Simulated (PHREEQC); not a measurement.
3.7 g of hydrous ferric oxide (600 m²/g; 0.2 weak and 0.005 strong sites per Fe, Dzombak-Morel constants, diffuse double layer) in 1 kg of water with 0.05 mol/kgw of an inert sodium salt and 0.011 mol NaAsO2, at 25 °C; the pH is set by adding NaOH or the inert anion's acid. No oxygen is let in. No CO2 enters from the air. Nothing may precipitate in this run.

Base run: PHREEQC, ion-association model, wateq4f.dat. Each further column changes one thing. The table gives surface potential ψ (mV).

```csv
pH,base,background salt from 0.05 to 0.005 mol/kgw,oxide from 3.7 to 18 g/kgw
4,69,84,140
5,41,55,…
6,21,33,…
7,10,17,52
8,1,2,5
9,-8,-14,-42
10,-34,-45,-85
11,-89,-103,-119
12,-137,-151,…
```

Task: Complete the blanks.

Result: 
- 5, oxide from 3.7 to 18 g/kgw: 123
- 6, oxide from 3.7 to 18 g/kgw: 92
- 12, oxide from 3.7 to 18 g/kgw: -141
